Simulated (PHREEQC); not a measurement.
# Buffer

Consider water at 10 °C with 1.6 mmol/kgw KH2PO4, 0.1 mmol/kgw Na2B4O7 and 0.3 mmol/kgw NaCl. It is in equilibrium with CO2 at log p = -2 (atm). Otherwise closed; pH follows from the charge balance.

Computed with PHREEQC (ion-association model, wateq4f.dat).

Each row changes one thing in this solution. Precipitation was switched off in this run.

| case | pH | ionic strength (mol/kgw) | CO2 (mol/kgw) | HCO3- (mol/kgw) | H2BO3- (mol/kgw) | NaHCO3 (mol/kgw) | SI of Nahcolite (NaHCO3) | SI of Halite (NaCl) |
|---|---|---|---|---|---|---|---|---|
| as made | 5.83 | 0.00217 | 0.000538 | 0.000132 | 1.24e-7 | 3.37e-8 | -6.53 | -8.41 |
| KH2PO4 replaced by KOH at the same molality | 6.97 | 0.00210 | 0.000538 | 0.00180 | 1.67e-6 | 4.58e-7 | -5.40 | -8.41 |
| temperature from 10 to 5 °C | 5.82 | 0.00217 | 0.000642 | 0.000136 | 1.09e-7 | 3.47e-8 | -6.46 | -8.40 |
| NaCl from 0.0003 to 0.0006 mol/kgw | 5.83 | 0.00247 | 0.000538 | 0.000132 | 1.24e-7 | 5.35e-8 | -6.33 | -7.91 |
| Na2B4O7 from 0.0001 to 0.00011 mol/kgw | 5.88 | 0.00220 | 0.000538 | 0.000146 | 1.50e-7 | 3.85e-8 | -6.47 | -8.40 |
| diluted 10-fold with water | 5.14 | 0.000219 | 0.000538 | 2.61e-5 | 2.44e-9 | 7.11e-10 | -8.21 | -10.38 |
| 0.0016 mol/kgw HF added | 3.22 | 0.00274 | 0.000538 | 3.23e-7 | 2.85e-10 | 8.13e-11 | -9.15 | -8.42 |

H3PO4, which wateq4f.dat lacks, is added to it with the constant of phreeqc.dat. Away from 25 °C the constants follow the database's enthalpies or fits; those with neither stay at their 25 °C values. Real BF4- forms and hydrolyses slowly; the run takes it at equilibrium.
